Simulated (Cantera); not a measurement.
Input (Python, Cantera) and output of one run.

```python
import numpy as np
import cantera as ct

gas_names = """
    C CCL CCL2 CCL3 CCL4 CH CHCL CHCL3 CH2 CH2CL2 CH3 CH3CL CH4 C2 C2CL2 C2CL4 C2CL6 C2H C2HCL
    C2H2,acetylene C2H2,vinylidene C2H3,vinyl C2H4 C2H5 C2H6 C3 C3H3,propargyl C3H4,allene C3H4,propyne
    C3H4,cyclo- C3H5,allyl C3H6,propylene C3H6,cyclo- C3H7,n-propyl C3H7,i-propyl C3H8 C4 C4H2
    C4H4,1,3-cyclo- C4H6,butadiene C4H6,2-butyne C4H6,cyclo- C4H8,1-butene C4H8,cis2-buten
    C4H8,tr2-butene C4H8,isobutene C4H8,cyclo- C4H9,n-butyl C4H9,i-butyl C4H9,s-butyl C4H9,t-butyl
    C4H10,isobutane C4H10,n-butane C5 C5H6,1,3cyclo- C5H8,cyclo- C5H10,1-pentene C5H10,cyclo-
    C5H11,pentyl C5H11,t-pentyl C5H12,n-pentane C5H12,i-pentane CH3C(CH3)2CH3 C6H2 C6H5,phenyl C6H6
    C6H10,cyclo- C6H12,1-hexene C6H12,cyclo- C6H13,n-hexyl C7H7,benzyl C7H8 C7H14,1-heptene
    C7H15,n-heptyl C7H16,n-heptane C8H8,styrene C8H10,ethylbenz C8H16,1-octene C8H17,n-octyl
    C8H18,isooctane C8H18,n-octane C9H19,n-nonyl C10H8,naphthale C10H21,n-decyl C12H9,o-bipheny
    C12H10,bipheny CL CL2 H HCL H2 Si SiC SiC2 SiC4H12 SiCL SiCL2 SiCL3 SiCL4 SiH SiHCL3 SiH2 SiH2CL2
    SiH3 SiH3CL SiH4 Si2 Si2C Si3
""".split()
cond_names = """
    C(gr) C6H6(L) C7H8(L) C8H18(L),n-octa Si(cr) Si(L) SiC(b)
""".split()


def load(file, names, dense=False):
    # The tables refer to 1 bar. Condensed volumes are neglected.
    table = {s.name: s for s in ct.Species.list_from_file(file)}
    out = []
    for n in names:
        d = dict(table[n].input_data)
        d["thermo"] = dict(d["thermo"], **{"reference-pressure": 1e5})
        if dense:
            d["equation-of-state"] = {"model": "constant-volume", "density": "1e6 g/cm^3"}
        out.append(ct.Species.from_dict(d))
    return out


gas = ct.Solution(thermo="ideal-gas", species=load("nasa_gas.yaml", gas_names))
cond = {s.name: ct.Solution(thermo="fixed-stoichiometry", species=[s], name=s.name)
        for s in load("nasa_condensed.yaml", cond_names, dense=True)}
atoms = {
    'SiH2Cl2': {'Si': 1, 'H': 2, 'CL': 2},
    'C3H8': {'C': 3, 'H': 8},
    'H2': {'H': 2},
}
top_T = {'C(gr)': 4500, 'SiC(b)': 3050}  # K; cautious upper limits of use, not melting points


def equilibrate(T, P, feed):
    n = {}
    for name, mol in feed.items():
        for a, k in atoms[name].items():
            n[a] = n.get(a, 0.0) + k * mol
    gas.TPX = T, P, n
    mass = sum(n.values()) * gas.mean_molecular_weight
    gas.equilibrate("TP")
    valid = [c for c in cond.values() if c.min_temp <= T <= top_T.get(c.name, c.max_temp)]
    mix = ct.Mixture([(gas, mass / gas.mean_molecular_weight)] + [(c, 0.0) for c in valid])
    mix.T, mix.P = T, P
    mix.equilibrate("TP", solver="vcs", rtol=1e-11, max_steps=5000)
    return mix


results = []
feed = {'SiH2Cl2': 1, 'C3H8': 0.084, 'H2': 1900}  # mol
T = 1298  # K
P = 8800  # Pa
mix = equilibrate(T, P, feed)
results.append((T, P, feed, dict(zip(mix.species_names, mix.species_moles))))
print(gas.report(threshold=0.0001))
for i in range(1, mix.n_phases):
    print(f"{mix.phase(i).name:16s} {mix.phase_moles(i):12.5e} mol")
```

Output:

```
       temperature   1298 K
          pressure   8800 Pa
           density   0.0016735 kg/m^3
  mean mol. weight   2.0523 kg/kmol
   phase of matter   gas

                          1 kg             1 kmol
                     ---------------   ---------------
          enthalpy        1.4513e+07        2.9785e+07  J
   internal energy        9.2545e+06        1.8993e+07  J
           entropy             94825        1.9461e+05  J/K
    Gibbs function       -1.0857e+08       -2.2282e+08  J
 heat capacity c_p             15359             31521  J/K
 heat capacity c_v             11307             23207  J/K

                      mass frac. Y      mole frac. X     chem. pot. / RT
                     ---------------   ---------------   ---------------
               HCL          0.018568         0.0010452           -42.827
                H2           0.98126           0.99895           -20.623
     [ +107 minor]        0.00016754         8.888e-06

C(gr)             0.00000e+00 mol
Si(cr)            7.45763e-01 mol
SiC(b)            2.48102e-01 mol
```

These are equilibrium values from Cantera (NASA tables, ideal gas, pure condensed phases), not measurements of a reactor. Mutual solubility and eutectic melting of coexisting phases are not modelled.
